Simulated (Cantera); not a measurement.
A freely propagating, adiabatic, planar premixed flame of 8.93 % C2H4, 19.1 % O2, 72.0 % N2, equivalence ratio 1.4, unburnt at 575 K and 0.132 atm; multicomponent+Soret transport, grid criteria slope 0.08 and curve 0.16, no radiation.

Cantera simulation using GRI-Mech 3.0 (53 species, 325 reactions); the numbers are that mechanism's predictions, not measurements. GRI-Mech 3.0 was tuned for natural gas; its chemistry of ethylene as a main component is partial and can be far from experiment. Burning velocities carry a grid error of a few per cent, more on coarse grids.

Task: Predict: laminar burning velocity; thermal thickness; peak x(CH2O); peak x(CH2).

Result: 
```
Quantity                    Result
------------------------  --------
laminar burning velocity  273 cm/s
thermal thickness          1.63 mm
peak x(CH2O)               0.00219
peak x(CH2)               0.000198
```
